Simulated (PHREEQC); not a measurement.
PHREEQC input (ion-association model, phreeqc.dat):

```
SOLUTION 1
  temp 20
  units mol/kgw
  pH 7 charge
  Cl 0.17
  N(-3) 0.17
  B 9.2e-05
  Na 4.6e-05
END
```

Output (species under 1e-12 mol/kgw left out):

```
Initial solution 1.

-----------------------------Solution composition------------------------------

	Elements           Molality       Moles

	B                 9.200e-05   9.200e-05
	Cl                1.700e-01   1.700e-01
	N(-3)             1.700e-01   1.700e-01
	Na                4.600e-05   4.600e-05

----------------------------Description of solution----------------------------

                                       pH  =   6.016      Charge balance
                                       pe  =   4.000
    Specific Conductance (µS/cm,  20°C)  = 18228
                        Density (g/cm³)  =   1.00112
                               Volume (L)  =   1.00798
                        Activity of water  =   0.994
                 Ionic strength (mol/kgw)  =   1.700e-01
                       Mass of water (kg)  =   1.000e+00
                 Total alkalinity (eq/kg)  =   4.600e-05
                       Temperature (°C)  =  20.00
                  Electrical balance (eq)  =   1.857e-13
 Percent error, 100*(Cat-|An|)/(Cat+|An|)  =   0.00
                               Iterations  =   6
                                  Total H  = 1.116927e+02
                                  Total O  = 5.550649e+01

----------------------------Distribution of species----------------------------

                                               Log       Log       Log    mole V
   Species          Molality    Activity  Molality  Activity     Gamma  cm³/mol

   H+              1.197e-06   9.637e-07    -5.922    -6.016    -0.094      0.00
   OH-             9.784e-09   7.062e-09    -8.009    -8.151    -0.142     -3.80
   H2O             5.551e+01   9.942e-01     1.744    -0.003     0.000     18.05
B             9.200e-05
   H3BO3           9.193e-05   9.560e-05    -4.037    -4.020     0.017     38.83
   H2BO3-          6.888e-08   5.202e-08    -7.162    -7.284    -0.122     (0)
Cl            1.700e-01
   Cl-             1.700e-01   1.240e-01    -0.770    -0.907    -0.137     18.25
N(-3)         1.700e-01
   NH4+            1.700e-01   1.187e-01    -0.770    -0.926    -0.156     18.06
   NH3             4.712e-05   4.900e-05    -4.327    -4.310     0.017     24.19
Na            4.600e-05
   Na+             4.600e-05   3.486e-05    -4.337    -4.458    -0.120     -1.24

------------------------------Saturation indices-------------------------------

  Phase               SI** log IAP   log K(293 K,   1 atm)

  H2(g)           -20.07    -23.16   -3.09  H2
  H2O(g)           -1.64     -0.00    1.63  H2O
  Halite           -6.93     -5.36    1.57  NaCl
  NH3(g)           -6.21     -4.31    1.90  NH3
  O2(g)           -44.85    -47.71   -2.85  O2

**For a gas, SI = log10(fugacity). Fugacity = pressure * phi / 1 atm.
  For ideal gases, phi = 1.
```

Precipitation was switched off in this run. Complexes and solids missing from the database can't appear. Rows of some solids may be left out of the saturation table. The pe isn't typed and stays at its default of 4, so the indices of metals, sulfur and redox gases mean little.
